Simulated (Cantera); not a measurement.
A Cantera script and what it prints.

```python
import numpy as np
import cantera as ct

gas_names = """
    O
""".split()
cond_names = """
    Nb(cr) Nb(L) NbO(s) NbO(L)
""".split()


# ... load() reads the species with a 1 bar reference pressure and builds the phases ...
species = {s.name: s for s in load("nasa_gas.yaml", gas_names) + load("nasa_condensed.yaml", cond_names)}
# Each term lists the table entries of one substance; the one whose range holds T is used.
reactions = {
    'Nb + O(g) = NbO':
        [(-1, ['Nb(cr)', 'Nb(L)']), (-1, ['O']), (1, ['NbO(s)', 'NbO(L)'])],
}


def pick(names, T):
    return next(species[n] for n in names if species[n].thermo.min_temp <= T <= species[n].thermo.max_temp)


results = []
for label, terms in reactions.items():
    print(label)
    print("     T/K   dH/kJ  dS/(J/K)   dG/kJ   log10 K")
    for T in [650, 750, 850, 950, 1050, 1150, 1250, 1350, 1450]:
        used = [(nu, pick(names, T)) for nu, names in terms]
        dH = sum(nu * s.thermo.h(T) for nu, s in used) / 1e6
        dS = sum(nu * s.thermo.s(T) for nu, s in used) / 1e3
        dG = dH - T * dS / 1e3
        logK = -dG * 1e6 / (ct.gas_constant * T * np.log(10))
        results.append((label, T, dH, dS, dG, logK, [s.name for _, s in used]))
        print(f"{T:8g} {dH:8.1f} {dS:8.1f} {dG:8.1f} {logK:8.2f}")
```

Output:

```
Nb + O(g) = NbO
     T/K   dH/kJ  dS/(J/K)   dG/kJ   log10 K
     650   -669.5   -153.3   -569.9    45.79
     750   -669.5   -153.2   -554.5    38.62
     850   -669.3   -153.1   -539.2    33.14
     950   -669.2   -152.9   -523.9    28.81
    1050   -668.9   -152.6   -508.7    25.30
    1150   -668.6   -152.3   -493.4    22.41
    1250   -668.2   -152.0   -478.2    19.98
    1350   -667.8   -151.7   -463.0    17.91
    1450   -667.3   -151.3   -447.9    16.13
```

Source: NASA polynomial tables (part measured, part estimated), evaluated in Cantera. NbO: taken at fixed stoichiometry. Condensed species are held in their standard states even where they would react or evaporate.
